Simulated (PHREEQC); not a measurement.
Part of a PHREEQC output (ion-association model, phreeqc.dat) (species under 1e-09 mol/kgw left out):

```
Initial solution 1.

-----------------------------Solution composition------------------------------

	Elements           Molality       Moles

	B                 3.100e-04   3.100e-04
	Cl                1.754e-02   1.754e-02
	Zn                8.600e-03   8.600e-03

----------------------------Description of solution----------------------------

                                       pH  =   3.524      Charge balance
                                       pe  =   4.000
    Specific Conductance (µS/cm,  25°C)  = 2022
                        Density (g/cm³)  =   0.99813
                               Volume (L)  =   1.00308
                        Activity of water  =   1.000
                 Ionic strength (mol/kgw)  =   2.570e-02
                       Mass of water (kg)  =   1.000e+00
                 Total alkalinity (eq/kg)  =  -3.400e-04
                       Temperature (°C)  =  25.00
                  Electrical balance (eq)  =   8.331e-13
 Percent error, 100*(Cat-|An|)/(Cat+|An|)  =   0.00
                               Iterations  =   6
                                  Total H  = 1.110137e+02
                                  Total O  = 5.550715e+01

----------------------------Distribution of species----------------------------

                                               Log       Log       Log    mole V
   Species          Molality    Activity  Molality  Activity     Gamma  cm³/mol

   H+              3.400e-04   2.993e-04    -3.468    -3.524    -0.055      0.00
   H2O             5.551e+01   9.995e-01     1.744    -0.000     0.000     18.07
B             3.100e-04
   H3BO3           3.100e-04   3.118e-04    -3.509    -3.506     0.003     39.23
Cl            1.754e-02
   Cl-             1.732e-02   1.480e-02    -1.761    -1.830    -0.068     18.19
   ZnCl+           2.149e-04   1.840e-04    -3.668    -3.735    -0.068    -13.90
   ZnCl2           2.835e-06   2.852e-06    -5.547    -5.545     0.003    102.03
   ZnCl3-          5.533e-08   4.736e-08    -7.257    -7.325    -0.068     16.91
   ZnOHCl          7.516e-09   7.560e-09    -8.124    -8.121     0.003     (0)
Zn            8.600e-03
   Zn+2            8.382e-03   4.618e-03    -2.077    -2.336    -0.259    -24.99
   ZnCl+           2.149e-04   1.840e-04    -3.668    -3.735    -0.068    -13.90
   ZnCl2           2.835e-06   2.852e-06    -5.547    -5.545     0.003    102.03
   ZnCl3-          5.533e-08   4.736e-08    -7.257    -7.325    -0.068     16.91
   ZnOH+           1.971e-08   1.691e-08    -7.705    -7.772    -0.067     (0)
   ZnOHCl          7.516e-09   7.560e-09    -8.124    -8.121     0.003     (0)

------------------------------Saturation indices-------------------------------

  Phase               SI** log IAP   log K(298 K,   1 atm)

  H2(g)           -15.10    -18.20   -3.10  H2
  H2O(g)           -1.50     -0.00    1.50  H2O
  O2(g)           -53.09    -55.98   -2.89  O2
  Zn(OH)2(e)       -6.79      4.71   11.50  Zn(OH)2

**For a gas, SI = log10(fugacity). Fugacity = pressure * phi / 1 atm.
  For ideal gases, phi = 1.
```

Question: What share of the Zn does its main species hold, and what mean charge does dissolved Zn carry?

Answer: Zn+2 holds 97 % of the Zn; over all its species the charge per Zn is 1.97.

Precipitation was switched off in this run. Rows of some solids may be left out of the saturation table. The pe isn't typed and stays at its default of 4, so the indices of metals, sulfur and redox gases mean little.
